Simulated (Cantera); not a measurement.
An adiabatic, constant-volume homogeneous reactor starts with C2H4 : O2 : N2 = 1 : 9.68 : 36.4 (molar parts), at 1800 K and 1.01 bar. Integrator tolerance rtol = 1e-08.

Cantera simulation using GRI-Mech 3.0 (53 species, 325 reactions); the numbers are that mechanism's predictions, not measurements. GRI-Mech 3.0 was tuned for natural gas; its chemistry of ethylene as a main component is partial and can be far from experiment.

Question: What does this change do: pressure from 1.01 bar to 1.80 bar?

Answer: 
```tsv
quantity	before	after
time of steepest temperature rise	17.8 µs	10.3 µs
temperature at 0.600 s	2546 K	2565 K
equilibrium temperature	2546 K	2565 K
x(C2H4) at 0.600 s	<1e-12 (gas-phase equilibrium <1e-12)	<1e-12 (gas-phase equilibrium <1e-12)
x(O2) at 0.600 s	0.129 (gas-phase equilibrium 0.129)	0.129 (gas-phase equilibrium 0.129)
x(C2H) at 0.600 s	<1e-12 (gas-phase equilibrium <1e-12)	<1e-12 (gas-phase equilibrium <1e-12)
x(HCO) at 0.600 s	5.19e-10 (gas-phase equilibrium 5.19e-10)	5.56e-10 (gas-phase equilibrium 5.56e-10)
x(H2O) at 0.600 s	0.0371 (gas-phase equilibrium 0.0371)	0.0376 (gas-phase equilibrium 0.0376)
```

Question: What does this change do: constant pressure in place of constant volume?

Answer: 
| quantity | before | after |
|---|---|---|
| time of steepest temperature rise | 17.8 µs | 18.0 µs |
| temperature at 0.600 s | 2546 K | 2426 K |
| equilibrium temperature | 2546 K | 2426 K |
| x(C2H4) at 0.600 s | <1e-12 (gas-phase equilibrium <1e-12) | <1e-12 (gas-phase equilibrium <1e-12) |
| x(O2) at 0.600 s | 0.129 (gas-phase equilibrium 0.129) | 0.132 (gas-phase equilibrium 0.132) |
| x(C2H) at 0.600 s | <1e-12 (gas-phase equilibrium <1e-12) | <1e-12 (gas-phase equilibrium <1e-12) |
| x(HCO) at 0.600 s | 5.19e-10 (gas-phase equilibrium 5.19e-10) | 1.62e-10 (gas-phase equilibrium 1.62e-10) |
| x(H2O) at 0.600 s | 0.0371 (gas-phase equilibrium 0.0371) | 0.0385 (gas-phase equilibrium 0.0385) |
